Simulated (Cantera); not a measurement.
Feed: 1 mol Fe₂O₃, a varied amount of SO₂, 1.7 mol H₂O, held at 1 atm.

Equilibrium computed with Cantera from the NASA thermochemical tables; the gas is ideal and each condensed phase is pure. Candidate condensed phases: Fe, FeO, Fe(OH)₂, Fe(OH)₃, FeS, FeSO₄, FeS₂, Fe₂O₃, Fe₂(SO₄)₃, Fe₃O₄, H₂O, H₂SO₄, S; 22 gas species. Mutual solubility and eutectic melting of coexisting phases are not modelled. Kinetics and transport are ignored.

Stable condensed phases, one row left out:

```
T in K \ n(SO₂) in mol
         0.16 0.25 0.33 0.42  0.5 0.59 0.68 0.76
   1298     A    A    A    A    A    A    A    A
   1273     A    A    A    A    A    A    A    A
   1248     B    A    A    A    A    A    A    A
   1223     B    B    A    A    A    A    A    A
   1173     B    B    B    B    B    A    A    A
   1148     B    B    B    B    B    B    B    A
   1123     B    B    B    B    B    B    B    B
   1098     B    B    B    B    B    B    B    B
   1073     B    B    B    B    B    B    B    B
   1048     B    B    B    B    B    B    B    B
   1023     B    B    B    B    B    B    B    B
    998     B    B    B    B    B    B    B    B
    973     B    B    B    B    B    B    B    B
```

A: Fe₂O₃ + Fe₃O₄; B: Fe₂O₃.

**Question.** Give the row for 1198 K.

**Answer.** 0.16: Fe₂O₃; 0.25: Fe₂O₃; 0.33: Fe₂O₃; 0.42: Fe₂O₃ + Fe₃O₄; 0.5: Fe₂O₃ + Fe₃O₄; 0.59: Fe₂O₃ + Fe₃O₄; 0.68: Fe₂O₃ + Fe₃O₄; 0.76: Fe₂O₃ + Fe₃O₄.
